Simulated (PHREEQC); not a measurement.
Synthetic water in mg/L, 68 °C, pH 6.36, pe 1.7: Na 1.6; K 0.411; Ca 0.982; Mg 0.0156; Cl 2.1; S(6) as SO4 3.39; Alkalinity as HCO3 0.226; Ba 0.0212; Si as SiO2 0.00524; Br 0.00133; B 0.00121.

Valence states are taken as typed.

All values are PHREEQC results (ion-association model, phreeqc.dat), not measurements.

| quantity | before | after |
|---|---|---|
| HCO3- (mol/kgw) | 3.81e-6 | 3.30e-7 |
| CO2 (mol/kgw) | 3.29e-6 | 2.85e-8 |
| CaSO4 (mol/kgw) | 1.75e-7 | 1.75e-7 |
| NaSO4- (mol/kgw) | 1.45e-8 | 1.45e-8 |
| MgSO4 (mol/kgw) | 1.19e-8 | 1.18e-8 |
| KSO4- (mol/kgw) | 4.65e-9 | 4.65e-9 |
| SI of Barite (BaSO4) | -1.79 | -1.79 |
| SI of Quartz (SiO2) | -3.63 | -3.64 |

What was changed between the two runs?
(A) temperature from 68 to 40 °C at the same typed pH
(B) pH from 6.36 to 7.36 at the same alkalinity
(C) Cl from 2.1 to 4.2 mg/L
(D) Ba from 0.0212 to 0.0106 mg/L

B, pH from 6.36 to 7.36 at the same alkalinity

Precipitation was switched off in this run. Constants without temperature data keep their 25 °C values here.
